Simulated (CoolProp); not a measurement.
The fluid at 298.15 K and 0.124 MPa is compressed adiabatically to 0.459 MPa with isentropic efficiency 0.8. The same conditions are run with several fluids, on thermodynamics alone (safety and materials aside).

Model: reference Helmholtz-energy equation of state of each fluid (C2F6 (R116): Lemmon 2006; CH3F (R41): Lemmon 2006; oxygen: Schmidt 1985; R1234ze(E): Thol 2016; CF3OCH3 (HFE-143m): Akasaka 2012), in CoolProp.

| fluid | work (kJ/kg) | final temperature (K) | final density (kg/m³) |
|---|---|---|---|
| C2F6 (R116) | 30.3 | 337.8 | 23.3 |
| CH3F (R41) | 136 | 412.2 | 4.62 |
| oxygen | 153 | 461.8 | 3.82 |
| R1234ze(E) | 35.8 | 341.8 | 19.8 |
| CF3OCH3 (HFE-143m) | 41.1 | 345.5 | 17.1 |

Above 300 K oxygen's equation is extrapolated.
